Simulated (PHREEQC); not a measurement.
Model water analysis in mg/L, 95 °C, pH 6.22, pe 8.4:

```tsv
constituent	mg/L
Na	0.468
K	0.0155
Ca	0.256
Mg	0.0511
Cl	0.289
S(6) as SO4	0.199
Alkalinity as HCO3	1.52
Ba	0.0681
Cd	0.0237
```

Cl is adjusted to close the charge balance.
Valence states are taken as typed.

The numbers come from PHREEQC with the ion-association model, wateq4f.dat.

Each row changes one thing in this solution. No solid was allowed to form.

| case | ionic strength (mol/kgw) | CO2 (mol/kgw) | HCO3- (mol/kgw) | CaSO4 (mol/kgw) | MgSO4 (mol/kgw) | CaHCO3+ (mol/kgw) | SI of Barite (BaSO4) | SI of Otavite (CdCO3) |
|---|---|---|---|---|---|---|---|---|
| as made | 5.10e-5 | 3.72e-5 | 2.47e-5 | 4.13e-9 | 4.04e-9 | 3.25e-9 | -2.50 | -3.13 |
| pH from 6.22 to 7.22 at the same alkalinity | 5.04e-5 | 2.61e-6 | 1.73e-5 | 4.13e-9 | 4.01e-9 | 2.28e-9 | -2.50 | -2.32 |
| Na from 0.468 to 0.936 mg/L | 7.13e-5 | 3.72e-5 | 2.47e-5 | 4.07e-9 | 3.98e-9 | 3.23e-9 | -2.51 | -3.13 |
| all concentrations times 4 at the same typed pH | 0.000201 | 0.000148 | 9.94e-5 | 6.02e-8 | 5.88e-8 | 5.00e-8 | -1.34 | -1.95 |
| pH from 6.22 to 5.92 at the same alkalinity | 5.16e-5 | 7.72e-5 | 2.57e-5 | 4.12e-9 | 4.04e-9 | 3.38e-9 | -2.50 | -3.41 |

Constants without temperature data keep their 25 °C values here.
